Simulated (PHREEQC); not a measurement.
0.037 g of hydrous ferric oxide (600 m²/g; 0.2 weak and 0.005 strong sites per Fe, Dzombak-Morel constants, diffuse double layer) in 1 kg of water with 0.005 mol/kgw of an inert sodium salt and 4.8e-07 mol SrCl2, 5.3e-05 mol CuCl2 and 3e-06 mol NiCl2, at 25 °C; the pH is set by adding NaOH or the inert anion's acid. Oxygen alone is held at its pressure in air (log pO2 = -0.68). CO2 from the air is kept out. Precipitation was switched off in this run.

Model: ion-association model, wateq4f.dat, run in PHREEQC.

Problem. Predict Cu sorbed (%) at pH = 4.38, 4.75, 5.12, 5.5, 6.62.

Solution. 
```tsv
pH	Cu sorbed (%)
4.38	1.3
4.75	3.6
5.12	8.1
5.5	18.8
6.62	63.6
```

Along this series the solution becomes supersaturated in solids that the run did not let form, among them Tenorite, Ni(OH)2. The database's constant for dissolved Cu(OH)2 is higher than later reviews accept.
